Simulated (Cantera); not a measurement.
Cantera run:

```python
import numpy as np
import cantera as ct

gas_names = """
    C CCL CCLF3 CCL2 CCL2F2 CCL3 CCL3F CCL4 CF CF2 CF3 CF4 CH CHCL CHCLF2 CHCL2F CHCL3 CHF3 CH2 CH2CLF
    CH2CL2 CH2F2 CH3 CH3CL CH3F CH4 C2 C2CL2 C2CL4 C2CL6 C2F2 C2F4 C2H C2HCL C2HF C2H2,acetylene
    C2H2,vinylidene C2H3,vinyl C2H4 C2H5 C2H6 C3 C3H3,propargyl C3H4,allene C3H4,propyne C3H4,cyclo-
    C3H5,allyl C3H6,propylene C3H6,cyclo- C3H7,n-propyl C3H7,i-propyl C3H8 C4 C4H2 C4H4,1,3-cyclo-
    C4H6,butadiene C4H6,2-butyne C4H6,cyclo- C4H8,1-butene C4H8,cis2-buten C4H8,tr2-butene
    C4H8,isobutene C4H8,cyclo- C4H9,n-butyl C4H9,i-butyl C4H9,s-butyl C4H9,t-butyl C4H10,isobutane
    C4H10,n-butane C5 C5H6,1,3cyclo- C5H8,cyclo- C5H10,1-pentene C5H10,cyclo- C5H11,pentyl
    C5H11,t-pentyl C5H12,n-pentane C5H12,i-pentane CH3C(CH3)2CH3 C6H2 C6H5,phenyl C6H6 C6H10,cyclo-
    C6H12,1-hexene C6H12,cyclo- C6H13,n-hexyl C7H7,benzyl C7H8 C7H14,1-heptene C7H15,n-heptyl
    C7H16,n-heptane C8H8,styrene C8H10,ethylbenz C8H16,1-octene C8H17,n-octyl C8H18,isooctane
    C8H18,n-octane C9H19,n-nonyl C10H8,naphthale C10H21,n-decyl C12H9,o-bipheny C12H10,bipheny CL CLF
    CLF3 CL2 F F2 H HCL HF H2 H2F2 H3F3 H4F4 H5F5 H6F6 H7F7
""".split()
cond_names = """
    C(gr) C6H6(L) C7H8(L) C8H18(L),n-octa
""".split()


def load(file, names, dense=False):
    # The tables refer to 1 bar. Condensed volumes are neglected.
    table = {s.name: s for s in ct.Species.list_from_file(file)}
    out = []
    for n in names:
        d = dict(table[n].input_data)
        d["thermo"] = dict(d["thermo"], **{"reference-pressure": 1e5})
        if dense:
            d["equation-of-state"] = {"model": "constant-volume", "density": "1e6 g/cm^3"}
        out.append(ct.Species.from_dict(d))
    return out


gas = ct.Solution(thermo="ideal-gas", species=load("nasa_gas.yaml", gas_names))
cond = {s.name: ct.Solution(thermo="fixed-stoichiometry", species=[s], name=s.name)
        for s in load("nasa_condensed.yaml", cond_names, dense=True)}
atoms = {
    'CH3Cl': {'C': 1, 'H': 3, 'CL': 1},
    'F2': {'F': 2},
}
top_T = {'C(gr)': 4500}  # K; cautious upper limits of use, not melting points


def equilibrate(T, P, feed):
    n = {}
    for name, mol in feed.items():
        for a, k in atoms[name].items():
            n[a] = n.get(a, 0.0) + k * mol
    gas.TPX = T, P, n
    mass = sum(n.values()) * gas.mean_molecular_weight
    gas.equilibrate("TP")
    valid = [c for c in cond.values() if c.min_temp <= T <= top_T.get(c.name, c.max_temp)]
    mix = ct.Mixture([(gas, mass / gas.mean_molecular_weight)] + [(c, 0.0) for c in valid])
    mix.T, mix.P = T, P
    mix.equilibrate("TP", solver="vcs", rtol=1e-11, max_steps=5000)
    return mix


results = []
feed = {'CH3Cl': 1, 'F2': 0.052}  # mol
P = 133.322  # Pa
for T in [750, 950, 1150, 1350, 1550, 1750, 1950, 2150, 2350, 2550]:
    mix = equilibrate(T, P, feed)
    results.append((T, P, feed, dict(zip(mix.species_names, mix.species_moles))))

top = {s: max(r[3][s] / sum(r[3][g] for g in gas_names) for r in results) for s in gas_names}
cols = sorted((s for s in top if top[s] > 0.0001), key=lambda s: -top[s])[:6]
seen = [c for c in cond_names if any(r[3].get(c, 0) > 1e-12 for r in results)]
print("log10 of partial pressures in bar; condensed amounts in mol")
print(f"{'T/K':>10s}" + "".join(f"{s[:9]:>10s}" for s in cols + seen))
for T, P, feed, n in results:
    ng = sum(n[g] for g in gas_names)
    print(f"{T:10.4g}" + "".join(f"{np.log10(max(n[s] / ng * P / 1e5, 1e-99)):10.3f}" for s in cols)
          + "".join(f"{n.get(c, 0):10.4g}" for c in seen))
```

It prints:

```
log10 of partial pressures in bar; condensed amounts in mol
       T/K       HCL        H2         H        CL        HF C2H2,acet     C(gr)
       750    -3.187    -3.212   -14.106   -14.050    -4.170   -16.085    0.9981
       950    -3.187    -3.211   -10.860   -10.858    -4.170   -12.772    0.9999
      1150    -3.187    -3.210    -8.732    -8.764    -4.170   -10.623         1
      1350    -3.187    -3.210    -7.228    -7.284    -4.170    -9.118         1
      1550    -3.188    -3.211    -6.107    -6.182    -4.170    -8.005         1
      1750    -3.192    -3.213    -5.240    -5.332    -4.172    -7.152    0.9998
      1950    -3.210    -3.221    -4.551    -4.666    -4.178    -6.484     0.999
      2150    -3.269    -3.251    -4.001    -4.154    -4.199    -5.964    0.9964
      2350    -3.415    -3.337    -3.572    -3.795    -4.247    -5.595      0.99
      2550    -3.700    -3.536    -3.274    -3.590    -4.325    -5.412     0.972
```

Cantera equilibrium calculation (NASA polynomials, part measured and part estimated; ideal gas, pure solids and liquids).
